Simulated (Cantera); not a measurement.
# Reactions in the system H-N-O-V

Source: NASA polynomial tables (part measured, part estimated), evaluated in Cantera. Values are per mole of reaction as written; species without (g) are pure solids or liquids, kept so even where they would boil at 1 bar. VN, VO: taken at fixed stoichiometry.

3 VO + NH₃(g) + 2 N(g) ⇌ 3 VN + 3 OH(g)

| T (K) | ΔH° (kJ) | ΔS° (J/K) | ΔG° (kJ) | log10 K |
|---|---|---|---|---|
| 300 | -137.5 | 46.4 | -151.4 | 26.37 |
| 1050 | -150.4 | 27.3 | -179.0 | 8.91 |
| 1150 | -153.2 | 24.7 | -181.6 | 8.25 |
| 1250 | -156.3 | 22.2 | -184.0 | 7.69 |
| 1350 | -159.5 | 19.7 | -186.1 | 7.20 |
| 1450 | -162.9 | 17.2 | -187.9 | 6.77 |
| 1550 | -166.6 | 14.8 | -189.5 | 6.39 |
